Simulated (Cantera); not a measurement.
## Reactions in the system H-O-Ti

Source: NASA polynomial tables (part measured, part estimated), evaluated in Cantera. Values are per mole of reaction as written; species without (g) are pure solids or liquids, kept so even where they would boil at 1 bar. TiO: taken at fixed stoichiometry.

2 TiO(g) + O(g) ⇌ Ti2O3

```tsv
T (K)	ΔH° (kJ)	ΔS° (J/K)	ΔG° (kJ)	log10 K	condensed phases
300	-1878.8	-550.4	-1713.7	298.37	Ti2O3(s)
2148	-1683.2	-413.2	-795.6	19.35	Ti2O3(l)
2173	-1681.7	-412.5	-785.3	18.88	Ti2O3(l)
2198	-1680.2	-411.8	-775.0	18.42	Ti2O3(l)
2223	-1678.8	-411.2	-764.7	17.97	Ti2O3(l)
2248	-1677.3	-410.5	-754.5	17.53	Ti2O3(l)
2273	-1675.9	-409.9	-744.2	17.10	Ti2O3(l)
2298	-1674.4	-409.3	-734.0	16.68	Ti2O3(l)
```

H2O2(g) + 8 Ti3O5 ⇌ 2 H(g) + 6 Ti4O7

```tsv
T (K)	ΔH° (kJ)	ΔS° (J/K)	ΔG° (kJ)	log10 K	condensed phases
300	-181.6	152.7	-227.4	39.59	Ti3O5(s), Ti4O7(s)
2148	-288.5	-6.6	-274.2	6.67	Ti3O5(l), Ti4O7(l)
2173	-287.6	-6.3	-274.0	6.59	Ti3O5(l), Ti4O7(l)
2198	-286.8	-5.9	-273.9	6.51	Ti3O5(l), Ti4O7(l)
2223	-286.0	-5.5	-273.7	6.43	Ti3O5(l), Ti4O7(l)
2248	-285.1	-5.1	-273.6	6.36	Ti3O5(l), Ti4O7(l)
2273	-284.3	-4.8	-273.5	6.28	Ti3O5(l), Ti4O7(l)
2298	-283.5	-4.4	-273.4	6.21	Ti3O5(l), Ti4O7(l)
```

3 TiO + O3(g) ⇌ 3 TiO2

| T (K) | ΔH° (kJ) | ΔS° (J/K) | ΔG° (kJ) | log10 K | condensed phases |
|---|---|---|---|---|---|
| 300 | -1348.1 | -192.4 | -1290.3 | 224.66 | TiO(s), TiO2(rutile) |
| 2148 | -1320.4 | -186.8 | -919.2 | 22.35 | TiO(l), TiO2(l) |
| 2173 | -1319.7 | -186.5 | -914.5 | 21.98 | TiO(l), TiO2(l) |
| 2198 | -1319.0 | -186.2 | -909.9 | 21.62 | TiO(l), TiO2(l) |
| 2223 | -1318.4 | -185.9 | -905.2 | 21.27 | TiO(l), TiO2(l) |
| 2248 | -1317.7 | -185.6 | -900.6 | 20.93 | TiO(l), TiO2(l) |
| 2273 | -1317.1 | -185.3 | -895.9 | 20.59 | TiO(l), TiO2(l) |
| 2298 | -1316.5 | -185.0 | -891.3 | 20.26 | TiO(l), TiO2(l) |
